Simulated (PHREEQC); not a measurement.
PHREEQC input (ion-association model, wateq4f.dat):

```
SOLUTION 1
  temp 20
  units mol/kgw
  pH 7 charge
  Cs 0.0015
  C(4) 5.7e-06
END
```

Output (species under 1e-10 mol/kgw left out):

```
Initial solution 1.

-----------------------------Solution composition------------------------------

	Elements           Molality       Moles

	C(4)              5.700e-06   5.700e-06
	Cs                1.500e-03   1.500e-03

----------------------------Description of solution----------------------------

                                       pH  =  11.322      Charge balance
                                       pe  =   4.000
                        Activity of water  =   1.000
                 Ionic strength (mol/kgw)  =   1.505e-03
                       Mass of water (kg)  =   1.000e+00
                 Total alkalinity (eq/kg)  =   1.500e-03
                       Total CO2 (mol/kg)  =   5.700e-06
                       Temperature (°C)  =  20.00
                  Electrical balance (eq)  =  -1.106e-17
 Percent error, 100*(Cat-|An|)/(Cat+|An|)  =  -0.00
                               Iterations  =   9
                                  Total H  = 1.110139e+02
                                  Total O  = 5.550772e+01

----------------------------Distribution of species----------------------------

                                               Log       Log       Log    mole V
   Species          Molality    Activity  Molality  Activity     Gamma  cm³/mol

   OH-             1.489e-03   1.426e-03    -2.827    -2.846    -0.019     (0)
   H2O             5.551e+01   9.999e-01     1.744    -0.000     0.000     18.05
C(4)          5.700e-06
   CO3-2           5.184e-06   4.377e-06    -5.285    -5.359    -0.073     (0)
   HCO3-           5.162e-07   4.948e-07    -6.287    -6.306    -0.018     (0)
Cs            1.500e-03
   Cs+             1.500e-03   1.437e-03    -2.824    -2.843    -0.019     (0)

------------------------------Saturation indices-------------------------------

  Phase               SI** log IAP   log K(293 K,   1 atm)

  CO2(g)           -9.84    -11.25   -1.41  CO2
  H2(g)           -30.64    -33.77   -3.13  H2
  H2O(g)           -1.64     -0.00    1.64  H2O
  O2(g)           -23.62    -26.48   -2.85  O2

**For a gas, SI = log10(fugacity). Fugacity = pressure * phi / 1 atm.
  For ideal gases, phi = 1.
```

No solid was allowed to form. Complexes and solids missing from the database can't appear. Rows of some solids may be left out of the saturation table. The pe isn't typed and stays at its default of 4, so the indices of metals, sulfur and redox gases mean little.
